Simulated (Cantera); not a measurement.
An adiabatic, constant-volume homogeneous reactor starts with C2H4 : O2 : N2 = 1 : 1.88 : 10.9 (molar parts), equivalence ratio 1.6, at 1148 K and 21800 Torr.

Detailed kinetics in Cantera: GRI-Mech 3.0 (53 species, 325 reactions). GRI-Mech 3.0 was tuned for natural gas; its chemistry of ethylene as a main component is partial and can be far from experiment. The pressure lies above the range GRI-Mech 3.0 was tuned for (to about 10 atm).

Problem. Predict: time of steepest temperature rise; temperature at 0.500 s; equilibrium temperature; x(O2) at 0.500 s; x(CO2) at 0.500 s; x(CO) at 0.500 s; x(HO2) at 0.500 s; x(OH) at 0.500 s.

Solution. 
- time of steepest temperature rise: 3.24 ms
- temperature at 0.500 s: 2779 K
- equilibrium temperature: 2779 K
- x(O2) at 0.500 s: 1.99e-5 (gas-phase equilibrium 1.99e-5)
- x(CO2) at 0.500 s: 0.0292 (gas-phase equilibrium 0.0292)
- x(CO) at 0.500 s: 0.105 (gas-phase equilibrium 0.105)
- x(HO2) at 0.500 s: 7.27e-8 (gas-phase equilibrium 7.27e-8)
- x(OH) at 0.500 s: 0.000990 (gas-phase equilibrium 0.000990)
